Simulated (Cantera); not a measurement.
A closed system holds: 1 mol SiC, 2.9 mol CO₂, 1.4 mol N₂, equilibrated at 101000 Pa.

Equilibrium computed with Cantera from the NASA thermochemical tables; the gas is ideal and each condensed phase is pure. Candidate condensed phases: C, Si, SiC, SiO₂, Si₂N₂O, Si₃N₄; 34 gas species. The tables hold silica as quartz up to 1696 K and as liquid above; real silica turns to tridymite and cristobalite and melts near 1996 K. Equilibrium is a limit: real reactors are often held back by kinetics, nucleation or transport.

Problem. At 1450 K, list the 3 most abundant gas species with their mole fractions, and the condensed phases.

Solution. CO 0.730, N₂ 0.269, CO₂ 0.000566. Condensed: C(graphite) + SiO₂(β-quartz).
